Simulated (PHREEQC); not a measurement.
Part of a PHREEQC output (ion-association model, phreeqc.dat) (species under 1e-09 mol/kgw left out):

```
Initial solution 1.

-----------------------------Solution composition------------------------------

	Elements           Molality       Moles

	Cl                1.900e-01   1.900e-01
	Cu(2)             1.300e-04   1.300e-04
	Mg                2.300e-02   2.300e-02
	S(6)              2.313e-02   2.313e-02

----------------------------Description of solution----------------------------

                                       pH  =   0.866      Charge balance
                                       pe  =   4.000
    Specific Conductance (µS/cm,  25°C)  = 60257
                        Density (g/cm³)  =   1.00287
                               Volume (L)  =   1.00683
                        Activity of water  =   0.993
                 Ionic strength (mol/kgw)  =   2.404e-01
                       Mass of water (kg)  =   1.000e+00
                 Total alkalinity (eq/kg)  =  -1.900e-01
                       Temperature (°C)  =  25.00
                  Electrical balance (eq)  =   5.551e-16
 Percent error, 100*(Cat-|An|)/(Cat+|An|)  =   0.00
                               Iterations  =   9
                                  Total H  = 1.112024e+02
                                  Total O  = 5.559874e+01

----------------------------Distribution of species----------------------------

                                               Log       Log       Log    mole V
   Species          Molality    Activity  Molality  Activity     Gamma  cm³/mol

   H+              1.721e-01   1.361e-01    -0.764    -0.866    -0.102      0.00
   H2O             5.551e+01   9.931e-01     1.744    -0.003     0.000     18.07
Cl            1.900e-01
   Cl-             1.900e-01   1.333e-01    -0.721    -0.875    -0.154     18.50
   CuCl+           1.675e-05   1.180e-05    -4.776    -4.928    -0.152      1.21
   CuCl2           7.997e-07   8.452e-07    -6.097    -6.073     0.024     31.02
Cu(2)         1.300e-04
   Cu+2            1.061e-04   3.288e-05    -3.974    -4.483    -0.509    -25.70
   CuCl+           1.675e-05   1.180e-05    -4.776    -4.928    -0.152      1.21
   CuSO4           6.356e-06   6.717e-06    -5.197    -5.173     0.024     13.09
   CuCl2           7.997e-07   8.452e-07    -6.097    -6.073     0.024     31.02
Mg            2.300e-02
   Mg+2            2.143e-02   7.059e-03    -1.669    -2.151    -0.482    -20.86
   MgSO4           1.566e-03   1.656e-03    -2.805    -2.781     0.024      5.84
S(6)          2.313e-02
   HSO4-           1.789e-02   1.323e-02    -1.747    -1.878    -0.131     40.69
   SO4-2           3.663e-03   1.000e-03    -2.436    -3.000    -0.564     16.24
   MgSO4           1.566e-03   1.656e-03    -2.805    -2.781     0.024      5.84
   CuSO4           6.356e-06   6.717e-06    -5.197    -5.173     0.024     13.09

------------------------------Saturation indices-------------------------------

  Phase               SI** log IAP   log K(298 K,   1 atm)

  H2(g)            -9.78    -12.88   -3.10  H2
  H2O(g)           -1.51     -0.00    1.50  H2O
  O2(g)           -63.73    -66.62   -2.89  O2

**For a gas, SI = log10(fugacity). Fugacity = pressure * phi / 1 atm.
  For ideal gases, phi = 1.
```

**Question.** What share of the S does its main species hold, and what mean charge does dissolved S carry?

**Answer.** HSO4- holds 77 % of the S; over all its species the charge per S is -1.09.

This is a speciation only: nothing precipitates in the calculation. Rows of some solids may be left out of the saturation table. The pe isn't typed and stays at its default of 4, so the indices of metals, sulfur and redox gases mean little.
